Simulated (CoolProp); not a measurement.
A single-stage vapour-compression cycle with the fluid: evaporating at 312.15 K (dew point), condensing at 334.15 K (bubble point), superheat 5 K, subcooling 2 K, compressor efficiency 0.75, no pressure losses. The same conditions are run with several fluids, on thermodynamics alone (safety and materials aside).

The numbers come from the reference Helmholtz-energy equation of state of each fluid (R404A: Lemmon 2003; propyne: Polt 1992; CF3OCH3 (HFE-143m): Akasaka 2012; isobutene: Lemmon 2005; carbonyl sulfide: Lemmon 2006; R1132(E): Akasaka 2024) in CoolProp. The equations of Platzer and Polt are older, rougher fits. Blends and air are pseudo-pure fits.

```json
[
 {"fluid": "R404A", "cooling COP": "7.44", "pressure ratio": "1.66", "discharge temperature (K)": "344.9", "refrigerating effect (kJ/kg)": "93.0", "volumetric capacity (kJ/m³)": "8650"},
 {"fluid": "propyne", "cooling COP": "9.57", "pressure ratio": "1.72", "discharge temperature (K)": "349.9", "refrigerating effect (kJ/kg)": "403", "volumetric capacity (kJ/m³)": "6060"},
 {"fluid": "CF3OCH3 (HFE-143m)", "cooling COP": "9.08", "pressure ratio": "1.72", "discharge temperature (K)": "342.0", "refrigerating effect (kJ/kg)": "139", "volumetric capacity (kJ/m³)": "5500"},
 {"fluid": "isobutene", "cooling COP": "9.62", "pressure ratio": "1.75", "discharge temperature (K)": "340.9", "refrigerating effect (kJ/kg)": "301", "volumetric capacity (kJ/m³)": "3290"},
 {"fluid": "carbonyl sulfide", "cooling COP": "8.95", "pressure ratio": "1.59", "discharge temperature (K)": "357.9", "refrigerating effect (kJ/kg)": "203", "volumetric capacity (kJ/m³)": "10300"},
 {"fluid": "R1132(E)", "cooling COP": "7.83", "pressure ratio": "1.63", "discharge temperature (K)": "350.4", "refrigerating effect (kJ/kg)": "152", "volumetric capacity (kJ/m³)": "12000"}
]
```
